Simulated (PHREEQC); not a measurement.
PHREEQC input (ion-association model, phreeqc.dat):

```
SOLUTION 1
  temp 53
  units mmol/kgw
  pH 7 charge
  N(5) 22
  S(6) 3.8
  Zn 3.8
  Cl 46
  Mg 23
END
```

Output (species under 1e-12 mol/kgw left out):

```
Initial solution 1.

-----------------------------Solution composition------------------------------

	Elements           Molality       Moles

	Cl                4.600e-02   4.600e-02
	Mg                2.300e-02   2.300e-02
	N(5)              2.200e-02   2.200e-02
	S(6)              3.800e-03   3.800e-03
	Zn                3.800e-03   3.800e-03

----------------------------Description of solution----------------------------

                                       pH  =   1.773      Charge balance
                                       pe  =   4.000
    Specific Conductance (µS/cm,  53°C)  = 20719
                        Density (g/cm³)  =   0.98974
                               Volume (L)  =   1.01460
                        Activity of water  =   0.998
                 Ionic strength (mol/kgw)  =   9.677e-02
                       Mass of water (kg)  =   1.000e+00
                 Total alkalinity (eq/kg)  =  -2.200e-02
                       Temperature (°C)  =  53.00
                  Electrical balance (eq)  =   5.813e-15
 Percent error, 100*(Cat-|An|)/(Cat+|An|)  =   0.00
                               Iterations  =   9
                                  Total H  = 1.110344e+02
                                  Total O  = 5.558742e+01

----------------------------Distribution of species----------------------------

                                               Log       Log       Log    mole V
   Species          Molality    Activity  Molality  Activity     Gamma  cm³/mol

   H+              2.057e-02   1.685e-02    -1.687    -1.773    -0.087      0.00
   OH-             5.128e-12   3.865e-12   -11.290   -11.413    -0.123     -3.38
   H2O             5.551e+01   9.980e-01     1.744    -0.001     0.000     18.26
Cl            4.600e-02
   Cl-             4.553e-02   3.454e-02    -1.342    -1.462    -0.120     18.52
   ZnCl+           4.419e-04   3.365e-04    -3.355    -3.473    -0.118      5.44
   ZnCl2           1.319e-05   1.349e-05    -4.880    -4.870     0.010     62.96
   ZnCl3-          8.006e-07   6.097e-07    -6.097    -6.215    -0.118     18.16
   ZnCl4-2         3.568e-08   1.293e-08    -7.448    -7.888    -0.441    148.93
   ZnOHCl          7.756e-11   7.930e-11   -10.110   -10.101     0.010     (0)
Mg            2.300e-02
   Mg+2            2.170e-02   8.503e-03    -1.663    -2.070    -0.407    -22.03
   MgSO4           1.298e-03   1.327e-03    -2.887    -2.877     0.010      6.59
   MgOH+           2.322e-11   1.844e-11   -10.634   -10.734    -0.100     (0)
N(5)          2.200e-02
   NO3-            2.200e-02   1.640e-02    -1.658    -1.785    -0.128     31.62
S(6)          3.800e-03
   HSO4-           1.430e-03   1.105e-03    -2.845    -2.957    -0.112     41.64
   MgSO4           1.298e-03   1.327e-03    -2.887    -2.877     0.010      6.59
   SO4-2           9.586e-04   3.443e-04    -3.018    -3.463    -0.445     17.45
   ZnSO4           1.125e-04   1.151e-04    -3.949    -3.939     0.010     18.52
   Zn(SO4)2-2      7.419e-07   2.644e-07    -6.130    -6.578    -0.448      5.14
Zn            3.800e-03
   Zn+2            3.231e-03   1.171e-03    -2.491    -2.932    -0.441    -26.18
   ZnCl+           4.419e-04   3.365e-04    -3.355    -3.473    -0.118      5.44
   ZnSO4           1.125e-04   1.151e-04    -3.949    -3.939     0.010     18.52
   ZnCl2           1.319e-05   1.349e-05    -4.880    -4.870     0.010     62.96
   ZnCl3-          8.006e-07   6.097e-07    -6.097    -6.215    -0.118     18.16
   Zn(SO4)2-2      7.419e-07   2.644e-07    -6.130    -6.578    -0.448      5.14
   ZnCl4-2         3.568e-08   1.293e-08    -7.448    -7.888    -0.441    148.93
   ZnOH+           6.857e-10   5.299e-10    -9.164    -9.276    -0.112     (0)
   ZnOHCl          7.756e-11   7.930e-11   -10.110   -10.101     0.010     (0)

------------------------------Saturation indices-------------------------------

  Phase               SI** log IAP   log K(326 K,   1 atm)

  H2(g)           -11.67    -14.81   -3.14  H2
  H2O(g)           -0.85     -0.00    0.85  H2O
  O2(g)           -51.47    -54.51   -3.04  O2
  Zn(OH)2(e)      -10.89      0.61   11.50  Zn(OH)2

**For a gas, SI = log10(fugacity). Fugacity = pressure * phi / 1 atm.
  For ideal gases, phi = 1.
```

This is a speciation only: nothing precipitates in the calculation. Complexes and solids missing from the database can't appear. At this temperature some constants are extrapolated from 25 °C, and those without enthalpy data are left unchanged. Rows of some solids may be left out of the saturation table. The pe isn't typed and stays at its default of 4, so the indices of metals, sulfur and redox gases mean little. Solids whose constants lack an enthalpy keep their 25 °C log K in the table.
